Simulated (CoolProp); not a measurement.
The fluid at 360.19 K and 1.16 MPa flows at 4.4 m/s in a round tube of 4.6 mm bore and 1.5 µm roughness, fully developed (64/Re and Nu = 3.66 if laminar; Colebrook and Gnielinski if turbulent). The same conditions are run with several fluids, on thermodynamics alone (safety and materials aside).

Computed with CoolProp (reference Helmholtz-energy equation of state of each fluid (R227EA: Lemmon 2016; oxygen: Schmidt 1985; R404A: Lemmon 2003; CHF3 (R23): Penoncello 2003; R22: Kamei 1995)). Blends and air are pseudo-pure fits.

Question: Rank R227EA, oxygen, R404A, CHF3 (R23), R22 by Reynolds number, highest first.

Answer: R227EA (112000), R404A (57000), R22 (44700), CHF3 (R23) (32200), oxygen (10400)

```tsv
fluid	Darcy friction factor	pressure drop (Pa/m)	heat-transfer coefficient (W/(m² K))	mass flow (kg/h)
R227EA	0.0193	3260	953	21.1
oxygen	0.0310	811	214	3.27
R404A	0.0215	1910	564	11.1
CHF3 (R23)	0.0240	1430	339	7.48
R22	0.0225	1750	390	9.72
```

Above 300 K oxygen's equation is extrapolated.

Transport values come from each fluid's own correlations; those of R227EA, R22 are estimates that may be off by 10 % or more.
